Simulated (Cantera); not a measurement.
Source: NASA polynomial tables (part measured, part estimated), evaluated in Cantera. Values are per mole of reaction as written; species without (g) are pure solids or liquids, kept so even where they would boil at 1 bar.

3 H₂(g) + 4 CrN = 2 Cr₂N + 2 NH₃(g)

```tsv
T (K)	ΔH° (kJ)	ΔS° (J/K)	ΔG° (kJ)	log10 K
300	126.1	-26.1	133.9	-23.31
875	101.2	-78.2	169.7	-10.13
975	99.8	-79.8	177.6	-9.52
1075	99.0	-80.6	185.6	-9.02
1175	98.8	-80.7	193.7	-8.61
1275	…	…	…	…
1375	…	…	…	…
1475	…	…	…	…
1575	103.4	-77.5	225.5	-7.48
1675	…	…	…	…
```

### Question
Fill in the missing entries.

### Answer

- 1275, ΔH° (kJ): 99.2
- 1275, ΔS° (J/K): -80.4
- 1275, ΔG° (kJ): 201.8
- 1275, log10 K: -8.27
- 1375, ΔH° (kJ): 100.1
- 1375, ΔS° (J/K): -79.8
- 1375, ΔG° (kJ): 209.8
- 1375, log10 K: -7.97
- 1475, ΔH° (kJ): 101.5
- 1475, ΔS° (J/K): -78.8
- 1475, ΔG° (kJ): 217.7
- 1475, log10 K: -7.71
- 1675, ΔH° (kJ): 105.7
- 1675, ΔS° (J/K): -76.1
- 1675, ΔG° (kJ): 233.2
- 1675, log10 K: -7.27
